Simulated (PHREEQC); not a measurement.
Part of a PHREEQC output (ion-association model, phreeqc.dat) (species under 1e-09 mol/kgw left out):

```
Initial solution 1.

-----------------------------Solution composition------------------------------

	Elements           Molality       Moles

	K                 2.600e-01   2.600e-01
	S(6)              2.600e-01   2.600e-01

----------------------------Description of solution----------------------------

                                       pH  =   1.123      Charge balance
                                       pe  =   4.000
    Specific Conductance (µS/cm,  25°C)  = 50248
                        Density (g/cm³)  =   1.02120
                               Volume (L)  =   1.01391
                        Activity of water  =   0.990
                 Ionic strength (mol/kgw)  =   4.051e-01
                       Mass of water (kg)  =   1.000e+00
                 Total alkalinity (eq/kg)  =  -2.600e-01
                       Temperature (°C)  =  25.00
                  Electrical balance (eq)  =   4.838e-14
 Percent error, 100*(Cat-|An|)/(Cat+|An|)  =   0.00
                               Iterations  =   8
                                  Total H  = 1.112724e+02
                                  Total O  = 5.654622e+01

----------------------------Distribution of species----------------------------

                                               Log       Log       Log    mole V
   Species          Molality    Activity  Molality  Activity     Gamma  cm³/mol

   H+              9.760e-02   7.530e-02    -1.011    -1.123    -0.113      0.00
   H2O             5.551e+01   9.899e-01     1.744    -0.004     0.000     18.07
K             2.600e-01
   K+              2.350e-01   1.548e-01    -0.629    -0.810    -0.181      9.50
   KSO4-           2.503e-02   1.762e-02    -1.601    -1.754    -0.152     34.68
S(6)          2.600e-01
   HSO4-           1.624e-01   1.186e-01    -0.789    -0.926    -0.136     40.81
   SO4-2           7.256e-02   1.621e-02    -1.139    -1.790    -0.651     16.80
   KSO4-           2.503e-02   1.762e-02    -1.601    -1.754    -0.152     34.68

------------------------------Saturation indices-------------------------------

  Phase               SI** log IAP   log K(298 K,   1 atm)

  H2(g)           -10.30    -13.40   -3.10  H2
  H2O(g)           -1.51     -0.00    1.50  H2O
  O2(g)           -62.70    -65.60   -2.89  O2

**For a gas, SI = log10(fugacity). Fugacity = pressure * phi / 1 atm.
  For ideal gases, phi = 1.
```

**Question.** What share of the S does its main species hold, and what mean charge does dissolved S carry?

**Answer.** HSO4- holds 62 % of the S; over all its species the charge per S is -1.28.

This is a speciation only: nothing precipitates in the calculation. Species that the database lacks are ignored. Rows of some solids may be left out of the saturation table. The pe isn't typed and stays at its default of 4, so the indices of metals, sulfur and redox gases mean little.
